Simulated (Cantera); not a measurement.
Charge: 1 mol Si, 1.1 mol NH3, 2.5 mol CO, held at 7.70 mbar.

Cantera equilibrium calculation (NASA polynomials, part measured and part estimated; ideal gas, pure solids and liquids). Candidate condensed phases: C, C6H6, C7H8, C8H18, H2O, Si, SiC, SiO2, Si2N2O, Si3N4; 151 gas species. Mutual solubility and eutectic melting of coexisting phases are not modelled. The tables hold silica as quartz up to 1696 K and as liquid above; real silica turns to tridymite and cristobalite and melts near 1996 K. Equilibrium is a limit: real reactors are often held back by kinetics, nucleation or transport.

x: gas mole fraction; n: condensed amount in mol.

```tsv
T (°C)	x H2	x CO	x N2	x SiO	x H	x HCN	n C(graphite)	n SiO2(β-quartz)	n Si2N2O(s)	n SiC(s)
925	0.608	0.193	0.200	9.36e-8	…	2.54e-5	1.98	0.985	0.00773	0
1025	0.477	0.473	0.0495	7.46e-6	…	3.12e-5	0.863	0.242	0.379	0
1125	0.446	0.540	0.0136	0.000240	…	3.80e-5	0.500	0	0.500	0
1225	0.408	0.536	0.0544	0.00139	…	0.000134	0	0	0.330	0.335
1325	0.399	0.519	0.0639	0.0173	…	9.49e-5	0	0	0.286	0.357
1425	0.350	0.425	0.117	0.106	…	9.35e-5	0	0	0	0.500
1525	0.349	0.425	0.117	0.106	…	0.000182	0	0	0	0.499
```

Question: Fill in the missing entries.

Answer: 
- 925, x H: 1.69e-6
- 1025, x H: 8.43e-6
- 1125, x H: 3.60e-5
- 1225, x H: 0.000125
- 1325, x H: 0.000383
- 1425, x H: 0.000975
- 1525, x H: 0.00237
